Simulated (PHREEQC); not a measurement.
Dissolve 0.002 mol/kgw HF, 0.039 mol/kgw (CH3)4NF, 7.7e-06 mol/kgw H4SiO4, 4.5e-05 mol/kgw H3PO4 and 0.0014 mol/kgw (NH4)2HPO4 at 30 °C. Closed to the air; pH follows from the charge balance.

The numbers come from PHREEQC with the ion-association model, wateq4f.dat.

```
Property                  Result
----------------  --------------
pH                          5.01
ionic strength    0.0418 mol/kgw
total alkalinity   -0.645 meq/kg
```

| species | molality | activity | log γ |
|---|---|---|---|
| F- | 0.0403 | 0.0331 | -0.085 |
| (CH3)4N+ | 0.0390 | 0.0322 | -0.083 |
| NH4+ | 0.00280 | 0.00232 | -0.081 |
| H2PO4- | 0.00143 | 0.00120 | -0.077 |
| HF | 0.000531 | 0.000536 | 0.004 |
| HF2- | 8.58e-5 | 7.05e-5 | -0.085 |
| HPO4-2 | 1.60e-5 | 7.73e-6 | -0.315 |
| H+ | 1.15e-5 | 9.87e-6 | -0.066 |
| SiF6-2 | 7.41e-6 | 3.59e-6 | -0.315 |
| H3PO4 | 1.82e-6 | 1.84e-6 | 0.004 |
| H2F2 | 6.19e-7 | 6.25e-7 | 0.004 |
| H4SiO4 | 2.95e-7 | 2.98e-7 | 0.004 |

No solid was allowed to form. (CH3)4N+ isn't in the database: it is added as a free cation with an ion size of 4 Å. H3PO4, which wateq4f.dat lacks, is added to it with the constant of phreeqc.dat. SiF6-2 is the database's only silicon fluoride.
